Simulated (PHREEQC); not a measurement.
Part of a PHREEQC output (ion-association model, wateq4f.dat) (species under 1e-09 mol/kgw left out):

```
Initial solution 1.

-----------------------------Solution composition------------------------------

	Elements           Molality       Moles

	B                 2.900e-01   2.900e-01
	Cl                2.700e-02   2.700e-02
	Ni                9.900e-04   9.900e-04
	S(6)              9.900e-04   9.900e-04

----------------------------Description of solution----------------------------

                                       pH  =   1.638      Charge balance
                                       pe  =   4.000
                        Activity of water  =   0.994
                 Ionic strength (mol/kgw)  =   2.958e-02
                       Mass of water (kg)  =   1.000e+00
                 Total alkalinity (eq/kg)  =  -2.700e-02
                       Temperature (°C)  =  35.00
                  Electrical balance (eq)  =  -1.911e-14
 Percent error, 100*(Cat-|An|)/(Cat+|An|)  =  -0.00
                               Iterations  =   9
                                  Total H  = 1.119094e+02
                                  Total O  = 5.638018e+01

----------------------------Distribution of species----------------------------

                                               Log       Log       Log    mole V
   Species          Molality    Activity  Molality  Activity     Gamma  cm³/mol

   H+              2.638e-02   2.303e-02    -1.579    -1.638    -0.059      0.00
   H2O             5.551e+01   9.941e-01     1.744    -0.003     0.000     18.12
B             2.900e-01
   H3BO3           2.900e-01   2.920e-01    -0.538    -0.535     0.003     (0)
   H2BO3-          1.042e-08   8.706e-09    -7.982    -8.060    -0.078     (0)
Cl            2.700e-02
   Cl-             2.696e-02   2.274e-02    -1.569    -1.643    -0.074     (0)
   NiCl+           3.261e-05   2.765e-05    -4.487    -4.558    -0.072     (0)
   NiCl2           2.267e-06   2.283e-06    -5.645    -5.642     0.003     (0)
Ni            9.900e-04
   Ni+2            9.361e-04   4.842e-04    -3.029    -3.315    -0.286     (0)
   NiCl+           3.261e-05   2.765e-05    -4.487    -4.558    -0.072     (0)
   NiSO4           1.899e-05   1.912e-05    -4.721    -4.719     0.003     (0)
   NiCl2           2.267e-06   2.283e-06    -5.645    -5.642     0.003     (0)
S(6)          9.900e-04
   HSO4-           6.164e-04   5.233e-04    -3.210    -3.281    -0.071     (0)
   SO4-2           3.546e-04   1.863e-04    -3.450    -3.730    -0.279     (0)
   NiSO4           1.899e-05   1.912e-05    -4.721    -4.719     0.003     (0)

------------------------------Saturation indices-------------------------------

  Phase               SI** log IAP   log K(308 K,   1 atm)

  Bunsenite       -11.92     -0.04   11.88  NiO
  H2(g)           -11.28    -14.47   -3.19  H2
  H2O(g)           -1.26     -0.00    1.26  H2O
  Morenosite       -4.77     -7.06   -2.29  NiSO4:7H2O
  Ni(OH)2         -11.57     -0.04   11.52  Ni(OH)2
  Ni4(OH)6SO4     -39.18     -7.18   32.00  Ni4(OH)6SO4
  O2(g)           -57.37    -60.33   -2.96  O2
  Retgersite       -5.05     -7.06   -2.01  NiSO4:6H2O

**For a gas, SI = log10(fugacity). Fugacity = pressure * phi / 1 atm.
  For ideal gases, phi = 1.
```

**Question.** What share of the S does its main species hold, and what mean charge does dissolved S carry?

**Answer.** HSO4- holds 62 % of the S; over all its species the charge per S is -1.34.

Precipitation was switched off in this run. Complexes and solids missing from the database can't appear. Rows of some solids may be left out of the saturation table. The pe isn't typed and stays at its default of 4, so the indices of metals, sulfur and redox gases mean little. Solids whose constants lack an enthalpy keep their 25 °C log K in the table.
